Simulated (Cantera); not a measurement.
Standard-state values (1 bar) from the NASA 1993 polynomials, evaluated with Cantera. Values are per mole of reaction as written; species without (g) are pure solids or liquids, kept so even where they would boil at 1 bar.

Task: Between 300 and 1298 K, where is each reaction favourable under standard conditions?
- OH(g) + K = KOH
- 2 KOH = 2 K(g) + H2O(g) + O(g)

Result: 
- OH(g) + K = KOH: ΔG° is -413 kJ at 300 K and -269 kJ at 1298 K; it stays negative (K > 1). ΔH° is -433 kJ and ΔS° -126 J/K at 1298 K.
- 2 KOH = 2 K(g) + H2O(g) + O(g): ΔG° is 881 kJ at 300 K and 452 kJ at 1298 K; it stays positive (K < 1). ΔH° is 946 kJ and ΔS° 380 J/K at 1298 K.
